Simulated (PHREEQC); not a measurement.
Predominance of Mn at 25 °C: total Mn 2e-05 mol/kgw, Cl 0.022, S(6) 0.00012, in an inert sodium salt; pH is set by adding NaOH or an inert acid, and the ionic strength runs from 0.068 to 0.21 mol/kgw over the map. No CO2 enters from the air. The second axis is pe, inside the stability field of water, with full redox equilibrium; S(-2) is shut off. The run lets Pyrochroite, Pyrolusite, Manganite, Hausmannite, Bixbyite precipitate or redissolve, and no other solid.  Each point names the form that holds most of the Mn.

Equilibrium calculation in PHREEQC: ion-association model, wateq4f.dat.

Task: Which form predominates at each of these points? (1) pH 13, pe -11.5 (Eh -0.68 V); (2) pH 8, pe 11 (Eh 0.65 V); (3) pH 11, pe -1 (Eh -0.06 V); (4) pH 13, pe 5 (Eh 0.30 V); (5) pH 2, pe 2 (Eh 0.12 V).

Result: (1) Pyrochroite (solid); (2) Pyrolusite (solid); (3) Hausmannite (solid); (4) Pyrolusite (solid); (5) Mn+2.

Phases and species missing from the database can't appear, and slow reactions may keep a real system off this map.  Bromine and chlorine redox is not in the database.
